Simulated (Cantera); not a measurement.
# Abatement and gas-phase synthesis: SF6 + SO2 + O2

Input: 1 mol SF6, 0.38 mol SO2, 3.9 mol O2, equilibrated at 898 K and 0.000730 bar.

Method: chemical equilibrium by Gibbs-energy minimisation in Cantera with the NASA 1993 tables (ideal gas, pure condensed phases). Candidate condensed phases: S; 25 gas species. Equilibrium is a limit: real reactors are often held back by kinetics, nucleation or transport.

```
Item                                 Value
-------------------------------  ---------
x(O2)                                0.729
x(SF6)                               0.159
x(SO2F2)                             0.112
x(F)                              0.000427
gas amount                       5.092 mol
log10 activity of S(l) (absent)     -26.21
```
